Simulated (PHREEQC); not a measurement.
Part of a PHREEQC output (ion-association model, phreeqc.dat) (species under 1e-09 mol/kgw left out):

```
Initial solution 1.

-----------------------------Solution composition------------------------------

	Elements           Molality       Moles

	F                 1.500e-03   1.500e-03
	Na                3.200e-02   3.200e-02
	P                 1.600e-02   1.600e-02

----------------------------Description of solution----------------------------

                                       pH  =   7.894      Charge balance
                                       pe  =   4.000
    Specific Conductance (µS/cm,  40°C)  = 3542
                        Density (g/cm³)  =   0.99436
                               Volume (L)  =   1.00799
                        Activity of water  =   0.999
                 Ionic strength (mol/kgw)  =   4.568e-02
                       Mass of water (kg)  =   1.000e+00
                 Total alkalinity (eq/kg)  =   1.450e-02
                       Temperature (°C)  =  40.00
                  Electrical balance (eq)  =  -1.576e-12
 Percent error, 100*(Cat-|An|)/(Cat+|An|)  =  -0.00
                               Iterations  =   7
                                  Total H  = 1.110299e+02
                                  Total O  = 5.557022e+01

----------------------------Distribution of species----------------------------

                                               Log       Log       Log    mole V
   Species          Molality    Activity  Molality  Activity     Gamma  cm³/mol

   OH-             2.817e-06   2.291e-06    -5.550    -5.640    -0.090     -3.54
   H+              1.495e-08   1.277e-08    -7.825    -7.894    -0.068      0.00
   H2O             5.551e+01   9.992e-01     1.744    -0.000     0.000     18.16
F             1.500e-03
   F-              1.482e-03   1.205e-03    -2.829    -2.919    -0.090     -1.14
   NaF             1.790e-05   1.808e-05    -4.747    -4.743     0.005      7.73
   HF              3.016e-08   3.048e-08    -7.521    -7.516     0.005     13.06
Na            3.200e-02
   Na+             3.158e-02   2.607e-02    -1.501    -1.584    -0.083     -0.59
   NaHPO4-         4.029e-04   3.343e-04    -3.395    -3.476    -0.081     37.11
   NaF             1.790e-05   1.808e-05    -4.747    -4.743     0.005      7.73
P             1.600e-02
   HPO4-2          1.409e-02   6.576e-03    -1.851    -2.182    -0.331      6.84
   H2PO4-          1.505e-03   1.248e-03    -2.823    -2.904    -0.081     33.08
   NaHPO4-         4.029e-04   3.343e-04    -3.395    -3.476    -0.081     37.11
   PO4-3           1.886e-06   3.088e-07    -5.725    -6.510    -0.786    -23.05
   H3PO4           2.754e-09   2.783e-09    -8.560    -8.555     0.005     48.08

------------------------------Saturation indices-------------------------------

  Phase               SI** log IAP   log K(313 K,   1 atm)

  H2(g)           -23.87    -27.00   -3.13  H2
  H2O(g)           -1.14     -0.00    1.14  H2O
  O2(g)           -30.79    -33.77   -2.98  O2

**For a gas, SI = log10(fugacity). Fugacity = pressure * phi / 1 atm.
  For ideal gases, phi = 1.
```

### Question
What share of the F does its main species hold, and what mean charge does dissolved F carry?

### Answer
F- holds 99 % of the F; over all its species the charge per F is -0.99.

This is a speciation only: nothing precipitates in the calculation. Away from 25 °C the constants follow the database's enthalpies or fits; those with neither stay at their 25 °C values. Rows of some solids may be left out of the saturation table. The pe isn't typed and stays at its default of 4, so the indices of metals, sulfur and redox gases mean little. Solids whose constants lack an enthalpy keep their 25 °C log K in the table.
